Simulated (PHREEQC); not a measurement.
Predominance of Cu at 10 °C: total Cu 3e-05 mol/kgw, in an inert sodium salt; pH is set by adding NaOH or an inert acid, and the ionic strength runs from 0.10 to 0.56 mol/kgw over the map. No CO2 enters from the air. The second axis is log10 of total C(4) in mol/kgw; Cu is present as Cu(2), under 0.21 atm of O2. Only these solids could form: Tenorite, Malachite.  Each point names the form that holds most of the Cu.

The numbers come from PHREEQC with the ion-association model, wateq4f.dat.

```
log total C(4) | pH from 1 to 13 in steps of 0.75
    -1 | BBBBBBDDCCCAAAAAE
  -1.5 | BBBBBBBDCCCAAAAAE
    -2 | BBBBBBBBCCAAAAAAE
  -2.5 | BBBBBBBBCCAAAAAAA
    -3 | BBBBBBBBCAAAAAAAA
  -3.5 | BBBBBBBBAAAAAAAAA
    -4 | BBBBBBBBAAAAAAAAA
  -4.5 | BBBBBBBBAAAAAAAAA
    -5 | BBBBBBBBAAAAAAAAA
  -5.5 | BBBBBBBBAAAAAAAAA
    -6 | BBBBBBBBAAAAAAAAA
  -6.5 | BBBBBBBBAAAAAAAAA
    -7 | BBBBBBBBAAAAAAAAA
```

Key: A = Tenorite (solid), B = Cu+2, C = Malachite (solid), D = CuHCO3+, E = Cu(OH)4-2.

Phases and species missing from the database can't appear, and slow reactions may keep a real system off this map. Away from 25 °C the constants follow the database's enthalpies or fits; those with neither stay at their 25 °C values.
